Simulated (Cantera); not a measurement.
Charge: 1 mol PbO, 0.81 mol CO, 8.9 mol N2, 4.2 mol C, equilibrated at 1250 K and 0.100 bar.

These are equilibrium values from Cantera (NASA tables, ideal gas, pure condensed phases), not measurements of a reactor. Candidate condensed phases: C, Pb, PbO, PbO2, Pb3O4; 27 gas species. Kinetics and transport are ignored.

Question: What is the equilibrium state?

Answer: 
| Quantity | Value |
|---|---|
| x(N2) | 0.820 |
| x(CO) | 0.167 |
| x(Pb) | 0.0134 |
| x(CO2) | 2.67e-5 |
| n(C(graphite)) | 3.20 mol |
| n(Pb(l)) | 0.855 mol |
| gas amount | 10.85 mol |
